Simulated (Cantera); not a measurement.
Input (Python, Cantera) and output of one run.

```python
import numpy as np
import cantera as ct

gas_names = """
    SiO N2 NO SO2 SO3
""".split()
cond_names = """
    Si2N2O(s) Si3N4(a)
""".split()


def load(file, names, dense=False):
    # The tables refer to 1 bar. Condensed volumes are neglected.
    table = {s.name: s for s in ct.Species.list_from_file(file)}
    out = []
    for n in names:
        d = dict(table[n].input_data)
        d["thermo"] = dict(d["thermo"], **{"reference-pressure": 1e5})
        if dense:
            d["equation-of-state"] = {"model": "constant-volume", "density": "1e6 g/cm^3"}
        out.append(ct.Species.from_dict(d))
    return out


species = {s.name: s for s in load("nasa_gas.yaml", gas_names) + load("nasa_condensed.yaml", cond_names)}
# Each term lists the table entries of one substance; the one whose range holds T is used.
reactions = {
    '4 SiO(g) + 3 N2(g) = 2 Si2N2O + 2 NO(g)':
        [(-4, ['SiO']), (-3, ['N2']), (2, ['Si2N2O(s)']), (2, ['NO'])],
    '3 SiO(g) + 7 SO2(g) + 4 NO(g) = 7 SO3(g) + Si3N4':
        [(-3, ['SiO']), (-7, ['SO2']), (-4, ['NO']), (7, ['SO3']), (1, ['Si3N4(a)'])],
}


def pick(names, T):
    return next(species[n] for n in names if species[n].thermo.min_temp <= T <= species[n].thermo.max_temp)


results = []
for label, terms in reactions.items():
    print(label)
    print("     T/K   dH/kJ  dS/(J/K)   dG/kJ   log10 K")
    for T in [1275, 1350, 1425, 1500, 1575, 1650]:
        used = [(nu, pick(names, T)) for nu, names in terms]
        dH = sum(nu * s.thermo.h(T) for nu, s in used) / 1e6
        dS = sum(nu * s.thermo.s(T) for nu, s in used) / 1e3
        dG = dH - T * dS / 1e3
        logK = -dG * 1e6 / (ct.gas_constant * T * np.log(10))
        results.append((label, T, dH, dS, dG, logK, [s.name for _, s in used]))
        print(f"{T:8g} {dH:8.1f} {dS:8.1f} {dG:8.1f} {logK:8.2f}")
```

Result:

```
4 SiO(g) + 3 N2(g) = 2 Si2N2O + 2 NO(g)
     T/K   dH/kJ  dS/(J/K)   dG/kJ   log10 K
    1275  -1259.1   -842.3   -185.1     7.58
    1350  -1253.8   -838.3   -122.1     4.73
    1425  -1248.3   -834.3    -59.4     2.18
    1500  -1242.8   -830.6      3.0    -0.11
    1575  -1237.2   -826.9     65.2    -2.16
    1650  -1231.4   -823.3    127.1    -4.02
3 SiO(g) + 7 SO2(g) + 4 NO(g) = 7 SO3(g) + Si3N4
     T/K   dH/kJ  dS/(J/K)   dG/kJ   log10 K
    1275  -1459.2  -1261.2    148.8    -6.10
    1350  -1453.3  -1256.7    243.2    -9.41
    1425  -1447.2  -1252.3    337.3   -12.36
    1500  -1441.0  -1248.0    431.1   -15.01
    1575  -1434.7  -1243.9    524.5   -17.39
    1650  -1428.3  -1240.0    617.7   -19.55
```

Cantera with NASA thermochemical tables; ideal gases at 1 bar, condensed phases pure. Condensed species are held in their standard states even where they would react or evaporate.
